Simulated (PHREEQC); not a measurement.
LiOH is added in steps, without added water, to 1 kg of water holding 0.13 mol/kgw NH4HS, 0.0018 mol/kgw NaHCO3 and 0.03 mol/kgw NaAsO2, at 20 °C. The system is closed to oxygen. The system is closed to CO2. No solid was allowed to form.

Base run: PHREEQC, ion-association model, wateq4f.dat. Each further column changes one thing. The table gives pH.

```json
[
 {"LiOH added (mol)": "0", "base": "9.44", "temperature from 20 to 55 °C": "8.47", "solids may form": "9.44"},
 {"LiOH added (mol)": "0.0099", "base": "9.57", "temperature from 20 to 55 °C": "8.60", "solids may form": "9.57"},
 {"LiOH added (mol)": "0.0198", "base": "9.70", "temperature from 20 to 55 °C": "8.73", "solids may form": "9.70"},
 {"LiOH added (mol)": "0.0297", "base": "9.84", "temperature from 20 to 55 °C": "8.87", "solids may form": "9.84"},
 {"LiOH added (mol)": "0.0363", "base": "9.95", "temperature from 20 to 55 °C": "8.98", "solids may form": "9.95"},
 {"LiOH added (mol)": "0.0462", "base": "10.13", "temperature from 20 to 55 °C": "9.16", "solids may form": "10.13"},
 {"LiOH added (mol)": "0.0561", "base": "10.37", "temperature from 20 to 55 °C": "9.41", "solids may form": "10.37"},
 {"LiOH added (mol)": "0.066", "base": "10.77", "temperature from 20 to 55 °C": "9.81", "solids may form": "10.77"}
]
```

The polysulfide entries of wateq4f.dat were taken out for this run. Away from 25 °C the constants follow the database's enthalpies or fits; those with neither stay at their 25 °C values. Solids allowed in the column 'solids may form': Arsenolite, As2S3(am), Nahcolite, Natron.
